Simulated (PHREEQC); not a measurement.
# Acid mine or pickling water

Synthetic water in mg/L, 20 °C, pH 2.78, pe 8.9:

```csv
constituent,mg/L
Na,2600
K,1.65
Ca,333
Mg,198
Cl,219
S(6) as SO4,6810
Al,2.61
Zn,4.47
```

Cl is adjusted to close the charge balance.
Valence states are taken as typed.

Computed with PHREEQC (ion-association model, phreeqc.dat).

Q: Give the saturation index SI = log(IAP/K) of Gypsum (CaSO4:2H2O), Halite (NaCl), before anything precipitates. Which could form?

A: Gypsum -0.05; Halite -4.81. All of them are undersaturated. (pH 2.78.)
